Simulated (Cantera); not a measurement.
An adiabatic, constant-pressure homogeneous reactor starts with C₂H₄ : O₂ : N₂ = 1 : 4.17 : 15.7 (molar parts), at 1725 K and 3750 Torr. Integrator tolerance rtol = 1e-08.

Detailed kinetics in Cantera: GRI-Mech 3.0 (53 species, 325 reactions). GRI-Mech 3.0 was tuned for natural gas; its chemistry of ethylene as a main component is partial and can be far from experiment.

### Question
What does this change do: initial temperature 1725 to 1275 K?

### Answer
| quantity | before | after |
|---|---|---|
| time of steepest temperature rise | 3.91 µs | 0.124 ms |
| temperature at 1.00 s | 2883 K | 2663 K |
| equilibrium temperature | 2883 K | 2663 K |
| x(C₂H₄) at 1.00 s | <1e-12 (gas-phase equilibrium <1e-12) | <1e-12 (gas-phase equilibrium <1e-12) |
| x(O₂) at 1.00 s | 0.0532 (gas-phase equilibrium 0.0532) | 0.0519 (gas-phase equilibrium 0.0519) |
| x(CH₃) at 1.00 s | <1e-12 (gas-phase equilibrium <1e-12) | <1e-12 (gas-phase equilibrium <1e-12) |
| x(HCO) at 1.00 s | 3.91e-8 (gas-phase equilibrium 3.91e-8) | 7.74e-9 (gas-phase equilibrium 7.74e-9) |
| x(NO) at 1.00 s | 0.0199 (gas-phase equilibrium 0.0199) | 0.0145 (gas-phase equilibrium 0.0145) |

### Question
What does this change do: pressure from 3750 Torr to 3000 Torr?

### Answer
```csv
quantity,before,after
time of steepest temperature rise,3.91 µs,4.77 µs
temperature at 1.00 s,2883 K,2868 K
equilibrium temperature,2883 K,2868 K
x(C₂H₄) at 1.00 s,<1e-12 (gas-phase equilibrium <1e-12),<1e-12 (gas-phase equilibrium <1e-12)
x(O₂) at 1.00 s,0.0532 (gas-phase equilibrium 0.0532),0.0536 (gas-phase equilibrium 0.0536)
x(CH₃) at 1.00 s,<1e-12 (gas-phase equilibrium <1e-12),<1e-12 (gas-phase equilibrium <1e-12)
x(HCO) at 1.00 s,3.91e-8 (gas-phase equilibrium 3.91e-8),3.59e-8 (gas-phase equilibrium 3.59e-8)
x(NO) at 1.00 s,0.0199 (gas-phase equilibrium 0.0199),0.0196 (gas-phase equilibrium 0.0196)
```

### Question
What does this change do: initial temperature 1725 to 1298 K?

### Answer
```
quantity                                                            before                                    after
---------------------------------  ---------------------------------------  ---------------------------------------
time of steepest temperature rise                                  3.91 µs                                  77.0 µs
temperature at 1.00 s                                               2883 K                                   2675 K
equilibrium temperature                                             2883 K                                   2675 K
x(C₂H₄) at 1.00 s                    <1e-12 (gas-phase equilibrium <1e-12)    <1e-12 (gas-phase equilibrium <1e-12)
x(O₂) at 1.00 s                      0.0532 (gas-phase equilibrium 0.0532)    0.0520 (gas-phase equilibrium 0.0520)
x(CH₃) at 1.00 s                     <1e-12 (gas-phase equilibrium <1e-12)    <1e-12 (gas-phase equilibrium <1e-12)
x(HCO) at 1.00 s                   3.91e-8 (gas-phase equilibrium 3.91e-8)  8.58e-9 (gas-phase equilibrium 8.58e-9)
x(NO) at 1.00 s                      0.0199 (gas-phase equilibrium 0.0199)    0.0148 (gas-phase equilibrium 0.0148)
```
